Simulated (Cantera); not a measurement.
Input (Python, Cantera) and output of one run.

```python
import numpy as np
import cantera as ct

gas_names = """
    N NO NO2 NO3 N2 N2O O O2 O3 Ti TiO TiO2
""".split()
cond_names = """
    Ti(a) Ti(b) Ti(L) TiN(s) TiN(L) TiO(a) TiO(b) TiO(L) TiO2(ru) TiO2(L) Ti2O3(a) Ti2O3(b) Ti2O3(L)
    Ti3O5(a) Ti3O5(b) Ti3O5(L) Ti4O7(s) Ti4O7(L)
""".split()


# ... load() reads the species with a 1 bar reference pressure and builds the phases ...
atoms = {
    'Ti': {'Ti': 1},
    'O2': {'O': 2},
    'N2': {'N': 2},
}
top_T = {}  # K; cautious upper limits of use, not melting points


# ... equilibrate(T, P, feed) seeds the gas with the atoms and calls Mixture.equilibrate('TP', solver="vcs", rtol=1e-11, max_steps=5000) ...
results = []
feed = {'Ti': 1, 'O2': 0.14, 'N2': 45}  # mol
T = 650  # K
P = 1100  # Pa
mix = equilibrate(T, P, feed)
results.append((T, P, feed, dict(zip(mix.species_names, mix.species_moles))))
x = sorted(zip(gas.X, gas.species_names), reverse=True)
print(f"T = {T:g} K  P = {P:g} Pa  gas = {mix.phase_moles(0):.4g} mol")
print("   x: " + "  ".join(f"{s} {v:.3e}" for v, s in x if v > 0.001))
print("   condensed (mol): " + ("  ".join(f"{mix.phase(i).name} {mix.phase_moles(i):.4g}"
      for i in range(1, mix.n_phases) if mix.phase_moles(i) > 1e-12) or "none"))
```

Result:

```
T = 650 K  P = 1100 Pa  gas = 44.57 mol
   x: N2 1.000e+00
   condensed (mol): TiN(s) 0.86  TiO2(ru) 0.14
```

Cantera equilibrium calculation (NASA polynomials, part measured and part estimated; ideal gas, pure solids and liquids). TiN: taken at fixed stoichiometry.
